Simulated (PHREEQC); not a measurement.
# Arsenic or selenium liquor

Consider water at 25 °C with 49 mmol/kgw Na2HAsO4, 5.4 mmol/kgw H3PO4 and 2.6 mmol/kgw CuSO4. Closed to the air; pH follows from the charge balance.

Computed with PHREEQC (ion-association model, wateq4f.dat).

Question: Give the saturation index SI = log(IAP/K) of Cu3(AsO4)2:6w (Cu3(AsO4)2:6H2O), Brochantite (Cu4(OH)6SO4), Cu3(PO4)2:3H2O (Cu3(PO4)2:3H2O), Chalcanthite (CuSO4:5H2O), before anything precipitates. Which could form?

Answer: Cu3(AsO4)2:6w +10.80; Brochantite +9.50; Cu3(PO4)2:3H2O +7.43; Chalcanthite -4.41. Supersaturated: Cu3(AsO4)2:6w, Brochantite, Cu3(PO4)2:3H2O. (pH 7.27.)

H3PO4, which wateq4f.dat lacks, is added to it with the constant of phreeqc.dat. The database has no phosphate complexes of Cu. The database has no arsenate complexes of Cu. The database's constant for dissolved Cu(OH)2 is higher than later reviews accept.
